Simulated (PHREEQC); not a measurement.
Solution (25 °C): 0.0038 mol Na2HAsO4, 0.27 mol NH4Br and 3.9e-05 mol NH4HSO4 per kg of water. It is in equilibrium with CO2 at log p = -1 (atm). Otherwise closed; pH follows from the charge balance.

The numbers come from PHREEQC with the ion-association model, wateq4f.dat.

```csv
quantity,before,after
pH,6.14,4.23
ionic strength (mol/kgw),0.278,0.270
CO2 (mol/kgw),0.00319,0.00320
HCO3- (mol/kgw),0.00286,3.47e-5
NH3 (mol/kgw),0.000157,1.91e-6
SO4-2 (mol/kgw),2.02e-5,2.02e-5
```

Which change was made?
A) Na2HAsO4 from 0.0038 to 0.00418 mol/kgw
B) NH4Br from 0.27 to 0.135 mol/kgw
C) 0.11 mol/kgw H2SO4 added
D) Na2HAsO4 left out
E) NH4HSO4 from 3.9e-05 to 3.9e-06 mol/kgw

D, Na2HAsO4 left out

No solid was allowed to form.
